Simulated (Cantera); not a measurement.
Thermal oxidation and active oxidation of silicon: Si + CO2 + H2

Input: 1 mol Si, 0.48 mol CO2, 640 mol H2.

Equilibrium computed with Cantera from the NASA thermochemical tables; the gas is ideal and each condensed phase is pure. Candidate condensed phases: C, C6H6, C7H8, C8H18, H2O, Si, SiC, SiO2; 123 gas species. Mutual solubility and eutectic melting of coexisting phases are not modelled. The tables hold silica as quartz up to 1696 K and as liquid above; real silica turns to tridymite and cristobalite and melts near 1996 K. Equilibrium is a limit: real reactors are often held back by kinetics, nucleation or transport.

Stable condensed phases:

```
T in °C \ P in Pa
            0.10    0.75     5.6      42     320    2400   18000  130000 1000000
   1477        A       A       A       A       B       B       B       B       B
   1427        A       A       A       B       B       B       B       B       C
   1377        A       A       A       B       B       B       B       B       C
   1327        A       A       B       B       B       B       B       B       D
   1277        A       A       B       B       B       B       B       C       D
   1227        A       B       B       B       B       B       B       C       D
   1177        B       B       B       B       B       B       C       D       D
   1127        B       B       B       B       B       B       C       D       D
   1077        B       B       B       B       B       C       D       D       D
   1027        B       B       B       B       C       C       D       D       D
    977        B       B       B       B       C       D       D       D       D
    927        B       B       B       C       C       D       D       D       D
```

A: gas only; B: SiC; C: SiC + SiO2; D: Si + SiC + SiO2.
